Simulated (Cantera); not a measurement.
Input (Python, Cantera) and output of one run.

```python
import numpy as np
import cantera as ct

gas_names = [...]  # 123 gases of nasa_gas.yaml made of C, H, O, Si
cond_names = """
    C(gr) C6H6(L) C7H8(L) C8H18(L),n-octa H2O(s) H2O(L) Si(cr) Si(L) SiC(b) SiO2(Lqz) SiO2(hqz) SiO2(L)
""".split()


# ... load() reads the species with a 1 bar reference pressure and builds the phases ...
atoms = {
    'SiC': {'Si': 1, 'C': 1},
    'H2O': {'H': 2, 'O': 1},
    'H2': {'H': 2},
}
top_T = {'C(gr)': 4500, 'SiC(b)': 3050}  # K; cautious upper limits of use, not melting points


# ... equilibrate(T, P, feed) seeds the gas with the atoms and calls Mixture.equilibrate('TP', solver="vcs", rtol=1e-11, max_steps=5000) ...
results = []
P = 2.1  # Pa
for T in [1300, 1350, 1400, 1450, 1500, 1550, 1600, 1650, 1700, 1750, 1800]:
    for m in [18, 28, 43, 65, 99, 150, 230, 350, 530, 810]:
        feed = {'SiC': 1, 'H2O': 4.7, 'H2': m}  # mol
        mix = equilibrate(T, P, feed)
        results.append((T, P, feed, dict(zip(mix.species_names, mix.species_moles))))

for T, P, feed, n in results:
    print(f"{T:7g} {feed['H2']:10.4g}  " + (" + ".join(c for c in cond_names if n.get(c, 0) > 1e-12) or "gas only"))
```

It prints:

```
   1300         18  SiO2(hqz)
   1300         28  SiO2(hqz)
   1300         43  SiO2(hqz)
   1300         65  SiO2(hqz)
   1300         99  SiO2(hqz)
   1300        150  SiO2(hqz)
   1300        230  SiO2(hqz)
   1300        350  SiO2(hqz)
   1300        530  SiO2(hqz)
   1300        810  SiO2(hqz)
   1350         18  SiO2(hqz)
   1350         28  SiO2(hqz)
   1350         43  SiO2(hqz)
   1350         65  SiO2(hqz)
   1350         99  SiO2(hqz)
   1350        150  SiO2(hqz)
   1350        230  SiO2(hqz)
   1350        350  SiO2(hqz)
   1350        530  SiO2(hqz)
   1350        810  SiO2(hqz)
   1400         18  SiO2(hqz)
   1400         28  SiO2(hqz)
   1400         43  SiO2(hqz)
   1400         65  SiO2(hqz)
   1400         99  SiO2(hqz)
   1400        150  SiO2(hqz)
   1400        230  SiO2(hqz)
   1400        350  SiO2(hqz)
   1400        530  SiO2(hqz)
   1400        810  SiO2(hqz)
   1450         18  SiO2(hqz)
   1450         28  SiO2(hqz)
   1450         43  SiO2(hqz)
   1450         65  SiO2(hqz)
   1450         99  SiO2(hqz)
   1450        150  SiO2(hqz)
   1450        230  SiO2(hqz)
   1450        350  SiO2(hqz)
   1450        530  gas only
   1450        810  gas only
   1500         18  SiO2(hqz)
   1500         28  SiO2(hqz)
   1500         43  SiO2(hqz)
   1500         65  SiO2(hqz)
   1500         99  SiO2(hqz)
   1500        150  SiO2(hqz)
   1500        230  gas only
   1500        350  gas only
   1500        530  gas only
   1500        810  gas only
   1550         18  SiO2(hqz)
   1550         28  SiO2(hqz)
   1550         43  SiO2(hqz)
   1550         65  SiO2(hqz)
   1550         99  gas only
   1550        150  gas only
   1550        230  gas only
   1550        350  gas only
   1550        530  gas only
   1550        810  gas only
   1600         18  SiO2(hqz)
   1600         28  SiO2(hqz)
   1600         43  gas only
   1600         65  gas only
   1600         99  gas only
   1600        150  gas only
   1600        230  gas only
   1600        350  gas only
   1600        530  gas only
   1600        810  gas only
   1650         18  SiO2(hqz)
   1650         28  gas only
   1650         43  gas only
   1650         65  gas only
   1650         99  gas only
   1650        150  gas only
   1650        230  gas only
   1650        350  gas only
   1650        530  gas only
   1650        810  gas only
   1700         18  gas only
   1700         28  gas only
   1700         43  gas only
   1700         65  gas only
   1700         99  gas only
   1700        150  gas only
   1700        230  gas only
   1700        350  gas only
   1700        530  gas only
   1700        810  gas only
   1750         18  gas only
   1750         28  gas only
   1750         43  gas only
   1750         65  gas only
   1750         99  gas only
   1750        150  gas only
   1750        230  gas only
   1750        350  gas only
   1750        530  gas only
   1750        810  gas only
   1800         18  gas only
   1800         28  gas only
   1800         43  gas only
   1800         65  gas only
   1800         99  gas only
   1800        150  gas only
   1800        230  gas only
   1800        350  gas only
   1800        530  gas only
   1800        810  gas only
```

Equilibrium computed with Cantera from the NASA thermochemical tables; the gas is ideal and each condensed phase is pure. The tables hold silica as quartz up to 1696 K and as liquid above; real silica turns to tridymite and cristobalite and melts near 1996 K.
